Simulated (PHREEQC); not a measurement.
PHREEQC input (ion-association model, wateq4f.dat):

```
SOLUTION 1
  temp 35
  units mol/kgw
  pH 7 charge
  S(6) 0.063
  Cu(2) 0.014
  Cl 0.0044
  Mg 0.0022
END
```

Output (species under 1e-12 mol/kgw left out):

```
Initial solution 1.

-----------------------------Solution composition------------------------------

	Elements           Molality       Moles

	Cl                4.400e-03   4.400e-03
	Cu(2)             1.400e-02   1.400e-02
	Mg                2.200e-03   2.200e-03
	S(6)              6.300e-02   6.300e-02

----------------------------Description of solution----------------------------

                                       pH  =   1.336      Charge balance
                                       pe  =   4.000
                        Activity of water  =   0.998
                 Ionic strength (mol/kgw)  =   1.044e-01
                       Mass of water (kg)  =   1.000e+00
                 Total alkalinity (eq/kg)  =  -9.800e-02
                       Temperature (°C)  =  35.00
                  Electrical balance (eq)  =   6.450e-13
 Percent error, 100*(Cat-|An|)/(Cat+|An|)  =   0.00
                               Iterations  =   9
                                  Total H  = 1.111104e+02
                                  Total O  = 5.575822e+01

----------------------------Distribution of species----------------------------

                                               Log       Log       Log    mole V
   Species          Molality    Activity  Molality  Activity     Gamma  cm³/mol

   H+              5.619e-02   4.614e-02    -1.250    -1.336    -0.086      0.00
   H2O             5.551e+01   9.977e-01     1.744    -0.001     0.000     18.12
Cl            4.400e-03
   Cl-             4.331e-03   3.281e-03    -2.363    -2.484    -0.121     (0)
   CuCl+           6.844e-05   5.221e-05    -4.165    -4.282    -0.118     (0)
   CuCl2           9.972e-08   1.021e-07    -7.001    -6.991     0.010     (0)
   CuCl3-          1.851e-12   1.412e-12   -11.733   -11.850    -0.118     (0)
Cu(2)         1.400e-02
   Cu+2            9.443e-03   3.681e-03    -2.025    -2.434    -0.409     (0)
   CuSO4           4.489e-03   4.598e-03    -2.348    -2.337     0.010     (0)
   CuCl+           6.844e-05   5.221e-05    -4.165    -4.282    -0.118     (0)
   CuCl2           9.972e-08   1.021e-07    -7.001    -6.991     0.010     (0)
   CuOH+           1.043e-09   7.959e-10    -8.982    -9.099    -0.118     (0)
   Cu2(OH)2+2      2.005e-12   7.244e-13   -11.698   -12.140    -0.442     (0)
   CuCl3-          1.851e-12   1.412e-12   -11.733   -11.850    -0.118     (0)
Mg            2.200e-03
   Mg+2            1.321e-03   5.233e-04    -2.879    -3.281    -0.402     (0)
   MgSO4           8.793e-04   9.007e-04    -3.056    -3.045     0.010     (0)
S(6)          6.300e-02
   HSO4-           4.181e-02   3.220e-02    -1.379    -1.492    -0.113     (0)
   SO4-2           1.583e-02   5.722e-03    -1.801    -2.242    -0.442     (0)
   CuSO4           4.489e-03   4.598e-03    -2.348    -2.337     0.010     (0)
   MgSO4           8.793e-04   9.007e-04    -3.056    -3.045     0.010     (0)

------------------------------Saturation indices-------------------------------

  Phase               SI** log IAP   log K(308 K,   1 atm)

  Antlerite       -12.49     -4.20    8.29  Cu3(OH)4SO4
  Atacamite       -10.24     -3.35    6.90  Cu2(OH)3Cl
  Brochantite     -19.31     -3.97   15.34  Cu4(OH)6SO4
  Brucite         -16.81     -0.61   16.20  Mg(OH)2
  Chalcanthite     -2.08     -4.68   -2.61  CuSO4:5H2O
  Cu(OH)2          -8.04      0.24    8.28  Cu(OH)2
  CuOCuSO4        -15.12     -4.44   10.68  CuO:CuSO4
  CuSO4            -7.25     -4.68    2.58  CuSO4
  Epsomite         -3.46     -5.53   -2.07  MgSO4:7H2O
  H2(g)           -10.67    -13.86   -3.19  H2
  H2O(g)           -1.26     -0.00    1.26  H2O
  Langite         -19.82     -3.97   15.85  Cu4(OH)6SO4:H2O
  Melanothallite  -10.84     -7.40    3.44  CuCl2
  O2(g)           -58.57    -61.53   -2.96  O2
  Tenorite         -7.02      0.24    7.26  CuO

**For a gas, SI = log10(fugacity). Fugacity = pressure * phi / 1 atm.
  For ideal gases, phi = 1.
```

No solid was allowed to form. Rows of some solids may be left out of the saturation table. The pe isn't typed and stays at its default of 4, so the indices of metals, sulfur and redox gases mean little. Solids whose constants lack an enthalpy keep their 25 °C log K in the table.
